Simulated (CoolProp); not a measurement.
The fluid at 344.27 K and 3.03 MPa flows at 0.21 m/s in a round tube of 50 mm bore and 1.5 µm roughness, fully developed (64/Re and Nu = 3.66 if laminar; Colebrook and Gnielinski if turbulent). The same conditions are run with several fluids, on thermodynamics alone (safety and materials aside).

Values from CoolProp's reference Helmholtz-energy equation of state of each fluid (methanol: de Reuck 1993; R1234ze(E): Thol 2016; n-nonane: Lemmon 2006; R245fa: Akasaka 2015; n-butane: Bücker 2006).

Rank methanol, R1234ze(E), n-nonane, R245fa, n-butane by Reynolds number, highest first.

R1234ze(E) (94100), R245fa (52100), n-butane (50600), methanol (25400), n-nonane (17400)

```
fluid       Darcy friction factor  pressure drop (Pa/m)  heat-transfer coefficient (W/(m² K))  mass flow (kg/h)
----------  ---------------------  --------------------  ------------------------------------  ----------------
methanol                   0.0245                  8.06                                   591              1110
R1234ze(E)                 0.0184                  8.11                                   465              1490
n-nonane                   0.0268                  8.06                                   326              1010
R245fa                     0.0208                  11.2                                   447              1800
n-butane                   0.0209                  4.81                                   427               773
```

Transport values come from each fluid's own correlations; those of R1234ze(E), R245fa are estimates that may be off by 10 % or more.
